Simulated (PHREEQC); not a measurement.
Solution (20 °C): 8.1 mmol/kgw ZnBr2 and 2.3 mmol/kgw PbCl2. Closed to the air; pH follows from the charge balance.

Model: ion-association model, wateq4f.dat, run in PHREEQC.

| quantity | before | after |
|---|---|---|
| pH | 5.34 | 5.31 |
| ionic strength (mol/kgw) | 0.0295 | 0.0178 |
| Pb+2 (mol/kgw) | 0.00150 | 0.00171 |
| PbBr+ (mol/kgw) | 0.000665 | 0.000422 |
| PbCl+ (mol/kgw) | 0.000122 | 0.000157 |
| SI of Pb(OH)2 (Pb(OH)2) | -0.74 | -0.69 |
| SI of Cotunnite (PbCl2) | -3.11 | -2.98 |

Q: Which change was made?
A. diluted 100-fold with water
B. ZnBr2 from 0.0081 to 0.00405 mol/kgw
C. ZnBr2 replaced by SrBr2 at the same molality

A: B, ZnBr2 from 0.0081 to 0.00405 mol/kgw

This is a speciation only: nothing precipitates in the calculation.
